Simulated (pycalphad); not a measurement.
Source of the numbers: pycalphad with the COST 507 light-alloy database (1999); pressure 1 atm. No gas phase is included, though pure Mg would boil below 1377 °C. The data set is of 1999 and partly superseded. Diffusion is slow at the low end, where real alloys seldom reach equilibrium.

**Question.** How does the equilibrium phase assembly of Mg-0.8571Cu-0.9413Si (wt.%) change on cooling from 1377 °C to 97 °C?

**Answer.** 
```json
[
 {"T (°C)": "640.4", "phases above": "liquid", "phases below": "hcp + liquid"},
 {"T (°C)": "634.7", "phases above": "hcp + liquid", "phases below": "hcp + liquid + MG2SI"},
 {"T (°C)": "478.4", "phases above": "hcp + liquid + MG2SI", "phases below": "CUMG2 + hcp + MG2SI"}
]
```
Changes were sought between steps of 40 K, so a narrower field can be missed.

Database names, with the compositions (at.%) that they take in these runs: MG2SI: Mg 67 Si 33; CUMG2: Mg 67 Cu 33.
